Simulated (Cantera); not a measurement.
Stirred combustor or abatement burner

A perfectly stirred reactor is fed with 4.78 % C₂H₆, 13.4 % O₂, 81.8 % N₂, at 9.87 atm; it is adiabatic with a 725 K inlet, and is followed from long to short residence time, starting on the burning branch (τ in s: 0.36, 0.088, 0.022, 0.0052, 0.0013, 0.00031, 7.6e-05, 1.8e-05, 4.5e-06).

Computed with Cantera and GRI-Mech 3.0 (53 species, 325 reactions).

```json
[
 {"τ (s)": "0.36", "T (K)": "2022", "x C₂H₆": "9.72e-8", "x O₂": "2.03e-5", "x OH": "6.46e-5", "x H₂O": "0.114", "x N₂O": "4.22e-9", "x CH₂CO": "1.41e-7"},
 {"τ (s)": "0.088", "T (K)": "2021", "x C₂H₆": "3.93e-7", "x O₂": "6.96e-5", "x OH": "7.68e-5", "x H₂O": "0.114", "x N₂O": "8.82e-9", "x CH₂CO": "5.79e-7"},
 {"τ (s)": "0.022", "T (K)": "2020", "x C₂H₆": "1.54e-6", "x O₂": "0.000221", "x OH": "9.81e-5", "x H₂O": "0.114", "x N₂O": "2.05e-8", "x CH₂CO": "2.21e-6"},
 {"τ (s)": "0.0052", "T (K)": "2015", "x C₂H₆": "5.71e-6", "x O₂": "0.000616", "x OH": "0.000152", "x H₂O": "0.115", "x N₂O": "5.04e-8", "x CH₂CO": "7.32e-6"},
 {"τ (s)": "0.0013", "T (K)": "2003", "x C₂H₆": "1.72e-5", "x O₂": "0.00139", "x OH": "0.000271", "x H₂O": "0.114", "x N₂O": "1.09e-7", "x CH₂CO": "1.70e-5"},
 {"τ (s)": "0.00031", "T (K)": "1972", "x C₂H₆": "5.62e-5", "x O₂": "0.00352", "x OH": "0.000437", "x H₂O": "0.113", "x N₂O": "1.67e-7", "x CH₂CO": "3.76e-5"},
 {"τ (s)": "7.6e-5", "T (K)": "1810", "x C₂H₆": "0.000454", "x O₂": "0.0167", "x OH": "0.000303", "x H₂O": "0.106", "x N₂O": "1.53e-7", "x CH₂CO": "0.000276"},
 {"τ (s)": "1.8e-5", "T (K)": "725", "x C₂H₆": "0.0478", "x O₂": "0.134", "x OH": "<1e-12", "x H₂O": "<1e-12", "x N₂O": "<1e-12", "x CH₂CO": "<1e-12"},
 {"τ (s)": "4.5e-6", "T (K)": "725", "x C₂H₆": "0.0478", "x O₂": "0.134", "x OH": "<1e-12", "x H₂O": "<1e-12", "x N₂O": "<1e-12", "x CH₂CO": "<1e-12"}
]
```
x: mole fraction; the columns are a selection and need not sum to one.
